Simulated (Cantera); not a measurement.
Feed: 1 mol CHF₃, 0.52 mol H₂, equilibrated at 2650 K and 0.100 bar.

These are equilibrium values from Cantera (NASA tables, ideal gas, pure condensed phases), not measurements of a reactor. Candidate condensed phases: C, C₆H₆, C₇H₈, C₈H₁₈; 95 gas species. Gases not in the tables: C₂F₆ and larger saturated fluorocarbons. Rates play no part.

Base state: HF 0.748, F 0.148, CF₂ 0.0922, CF 0.00745, CF₄ 0.00218, CF₃ 0.00141, H 0.000336, C₃ 4.47e-5 (mole fractions); condensed: C(graphite).

Task: What changes in the equilibrium state with this change: H₂ from 0.52 to 0.35 mol?

Result: 
```csv
species,before,after
HF,0.748,0.658
F,0.148,0.183
CF₂,0.0922,0.141
CF₄,0.00218,0.00513
CF₃,0.00141,0.00267
C₂F₂,1.68e-5,2.58e-5
H,0.000336,0.000239
CF,0.00745,0.00923
"C(graphite), mol",0.718,0.590
```
